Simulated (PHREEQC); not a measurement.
Part of a PHREEQC output (ion-association model, phreeqc.dat) (species under 1e-09 mol/kgw left out):

```
Initial solution 1.

-----------------------------Solution composition------------------------------

	Elements           Molality       Moles

	C(4)              2.500e-01   2.500e-01
	Na                5.000e-01   5.000e-01
	P                 2.600e-02   2.600e-02

----------------------------Description of solution----------------------------

                                       pH  =  10.049      Charge balance
                                       pe  =   4.000
    Specific Conductance (µS/cm,  25°C)  = 23579
                        Density (g/cm³)  =   1.02449
                               Volume (L)  =   1.00445
                        Activity of water  =   0.989
                 Ionic strength (mol/kgw)  =   4.721e-01
                       Mass of water (kg)  =   1.000e+00
                 Total alkalinity (eq/kg)  =   4.740e-01
                       Total CO2 (mol/kg)  =   2.500e-01
                       Temperature (°C)  =  25.00
                  Electrical balance (eq)  =  -3.110e-10
 Percent error, 100*(Cat-|An|)/(Cat+|An|)  =  -0.00
                               Iterations  =   8
                                  Total H  = 1.110908e+02
                                  Total O  = 5.636039e+01

----------------------------Distribution of species----------------------------

                                               Log       Log       Log    mole V
   Species          Molality    Activity  Molality  Activity     Gamma  cm³/mol

   OH-             1.760e-04   1.121e-04    -3.754    -3.950    -0.196     -2.98
   H2O             5.551e+01   9.890e-01     1.744    -0.005     0.000     18.07
C(4)          2.500e-01
   NaCO3-          1.206e-01   8.829e-02    -0.919    -1.054    -0.135      1.80
   CO3-2           7.615e-02   1.778e-02    -1.118    -1.750    -0.632     -2.57
   HCO3-           4.868e-02   3.384e-02    -1.313    -1.471    -0.158     26.39
   NaHCO3          4.552e-03   5.075e-03    -2.342    -2.295     0.047      1.80
   CO2             6.159e-06   6.867e-06    -5.210    -5.163     0.047     34.43
Na            5.000e-01
   Na+             3.713e-01   2.667e-01    -0.430    -0.574    -0.144     -0.65
   NaCO3-          1.206e-01   8.829e-02    -0.919    -1.054    -0.135      1.80
   NaHCO3          4.552e-03   5.075e-03    -2.342    -2.295     0.047      1.80
   NaHPO4-         3.514e-03   2.443e-03    -2.454    -2.612    -0.158     67.16
P             2.600e-02
   HPO4-2          2.140e-02   4.697e-03    -1.670    -2.328    -0.659      9.18
   NaHPO4-         3.514e-03   2.443e-03    -2.454    -2.612    -0.158     67.16
   PO4-3           1.078e-03   2.372e-05    -2.967    -4.625    -1.657    -18.14
   H2PO4-          9.715e-06   6.753e-06    -5.013    -5.171    -0.158     34.36

------------------------------Saturation indices-------------------------------

  Phase               SI** log IAP   log K(298 K,   1 atm)

  CO2(g)           -3.70     -5.16   -1.47  CO2
  H2(g)           -28.15    -31.25   -3.10  H2
  H2O(g)           -1.51     -0.00    1.50  H2O
  O2(g)           -27.00    -29.89   -2.89  O2

**For a gas, SI = log10(fugacity). Fugacity = pressure * phi / 1 atm.
  For ideal gases, phi = 1.
```

Problem. What share of the C does its main species hold, and what mean charge does dissolved C carry?

Solution. NaCO3- holds 48 % of the C; over all its species the charge per C is -1.29.

Precipitation was switched off in this run. Complexes and solids missing from the database can't appear. Rows of some solids may be left out of the saturation table. The pe isn't typed and stays at its default of 4, so the indices of metals, sulfur and redox gases mean little.
